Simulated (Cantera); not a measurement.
Source: NASA polynomial tables (part measured, part estimated), evaluated in Cantera. Values are per mole of reaction as written; species without (g) are pure solids or liquids, kept so even where they would boil at 1 bar.

Cr2O3 + 2 CrN ⇌ 3 O(g) + 2 Cr2N, with ΔH° = 1866.1 kJ and ΔS° = 458.6 J/K at 300 K.

Task: How far is the shortcut ΔG° ≈ ΔH°(300 K) − T·ΔS°(300 K) from the full temperature-dependent value at 500, 700, 900, 1100, 1300, 1500, 1700, 1900 K?

Result: 
```tsv
T (K)	shortcut (kJ)	full (kJ)	difference (kJ)	difference in log10 K
500	1636.8	1637.4	-0.6	0.06
700	1545.0	1546.2	-1.2	0.09
900	1453.3	1454.9	-1.6	0.09
1100	1361.6	1363.2	-1.6	0.08
1300	1269.9	1271.1	-1.2	0.05
1500	1178.1	1178.3	-0.1	0.00
1700	1086.4	1084.8	1.6	-0.05
1900	994.7	990.6	4.1	-0.11
```
The shortcut ignores the heat-capacity change of the reaction.
